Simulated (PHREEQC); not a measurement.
A solution holds 0.07 mol LiI and 0.0099 mol Al2(SO4)3 per kg of water, at 25 °C. Closed to the air; pH follows from the charge balance.

Computed with PHREEQC (ion-association model, wateq4f.dat).

| Property | Result |
|---|---|
| pH | 3.95 |
| ionic strength | 0.123 mol/kgw |

```
species    molality  activity   log γ
---------  --------  --------  ------
I-           0.0700    0.0539  -0.114
Li+          0.0687    0.0539  -0.106
AlSO4+       0.0131    0.0100  -0.118
SO4-2        0.0118   0.00411  -0.459
Al+3        0.00476  0.000771  -0.790
Al(SO4)2-   0.00171   0.00130  -0.118
LiSO4-      0.00126  0.000967  -0.113
AlOH+2     0.000186   6.74e-5  -0.441
H+         0.000139  0.000113  -0.088
HSO4-       5.93e-5   4.53e-5  -0.118
Al(OH)2+    6.00e-6   4.66e-6  -0.110
AlHSO4+2    2.86e-7   1.01e-7  -0.454
Al(OH)3     5.87e-9   6.04e-9   0.012
```

This is a speciation only: nothing precipitates in the calculation. The solution is supersaturated, for example in Basaluminite, Gibbsite (slow to form), so a real one may precipitate; this is no full list.
